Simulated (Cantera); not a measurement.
# Adiabatic ignition

An adiabatic, constant-pressure homogeneous reactor starts with 4.46 % C2H4, 8.93 % O2, 86.6 % N2, equivalence ratio 1.5, at 975 K and 680000 Pa.

Detailed kinetics in Cantera: GRI-Mech 3.0 (53 species, 325 reactions). GRI-Mech 3.0 was tuned for natural gas; its chemistry of ethylene as a main component is partial and can be far from experiment. Below about 1000 K GRI-Mech 3.0 lacks low-temperature oxidation paths.

```tsv
t (s)	T (K)	x C2H4	x O2	x H2O2	x N2O	x HO2	x C2H2	x HCN
8.00e-6	975	0.0446	0.0893	<1e-12	<1e-12	<1e-12	1.75e-12	<1e-12
1.92e-5	975	0.0446	0.0893	<1e-12	<1e-12	<1e-12	4.20e-12	<1e-12
4.60e-5	975	0.0446	0.0893	<1e-12	<1e-12	<1e-12	1.01e-11	<1e-12
0.000110	975	0.0446	0.0893	<1e-12	<1e-12	<1e-12	2.41e-11	<1e-12
0.000265	975	0.0446	0.0893	<1e-12	<1e-12	<1e-12	5.79e-11	<1e-12
0.000635	975	0.0446	0.0893	<1e-12	<1e-12	<1e-12	1.39e-10	<1e-12
0.00152	975	0.0446	0.0893	<1e-12	<1e-12	<1e-12	3.33e-10	<1e-12
0.00365	975	0.0446	0.0893	<1e-12	<1e-12	<1e-12	7.99e-10	<1e-12
0.00876	975	0.0446	0.0893	<1e-12	<1e-12	1.33e-12	1.92e-9	<1e-12
0.0210	975	0.0446	0.0893	<1e-12	<1e-12	3.65e-12	4.60e-9	<1e-12
0.0504	975	0.0446	0.0893	<1e-12	<1e-12	1.17e-11	1.10e-8	<1e-12
0.121	975	0.0446	0.0893	<1e-12	<1e-12	6.02e-11	2.64e-8	<1e-12
0.290	975	0.0446	0.0893	<1e-12	<1e-12	1.38e-9	6.34e-8	<1e-12
0.695	1907	<1e-12	1.20e-8	2.20e-11	6.45e-10	8.63e-12	<1e-12	3.88e-7
1.67	1907	<1e-12	1.20e-8	2.21e-11	2.62e-10	8.64e-12	<1e-12	1.35e-7
4.00	1907	<1e-12	1.20e-8	2.21e-11	2.22e-10	8.64e-12	<1e-12	7.36e-8
```
x: mole fraction; the columns are a selection and need not sum to one.

```yaml
time_of_steepest_temperature_rise: 0.437 s
temperature at 4.00 s: 1907 K
equilibrium_temperature: 1907 K
x(C2H4) at 4.00 s: <1e-12 (gas-phase equilibrium <1e-12)
x(O2) at 4.00 s: 1.20e-8 (gas-phase equilibrium 1.20e-8)
x(H2O2) at 4.00 s: 2.21e-11 (gas-phase equilibrium 2.21e-11)
```
